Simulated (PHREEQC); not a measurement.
Solution (25 °C): 0.0021 mol/kgw Pb(NO3)2 and 0.062 mol/kgw Na2SO4. Closed to the air; pH follows from the charge balance.

Equilibrium calculation in PHREEQC: ion-association model, wateq4f.dat.

### Question
Give the saturation index SI = log(IAP/K) of Pb(OH)2 (Pb(OH)2), Litharge (PbO), Mirabilite (Na2SO4:10H2O), Larnakite (PbO:PbSO4), Anglesite (PbSO4), before anything precipitates. Which could form?

### Answer
Pb(OH)2 -0.06; Litharge -4.63; Mirabilite -2.82; Larnakite +2.75; Anglesite +2.16. Supersaturated: Larnakite, Anglesite. (pH 5.96.)
